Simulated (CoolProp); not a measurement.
CHF3 (R23) at 298.15 K and 0.51 MPa is throttled through a valve to 0.202 MPa with no heat exchange. Each further row changes one setting.

Computed with CoolProp (reference Helmholtz-energy equation of state, Penoncello 2003).

| case | temperature change (K) | final density (kg/m³) |
|---|---|---|
| as stated | … | 5.88 |
| outlet pressure 0.0606 MPa | … | 1.75 |
| outlet pressure 0.263 MPa | … | 7.67 |

Some entries are withheld; supply them.


- as stated, temperature change (K): -4.0
- outlet pressure 0.0606 MPa, temperature change (K): -5.9
- outlet pressure 0.263 MPa, temperature change (K): -3.2
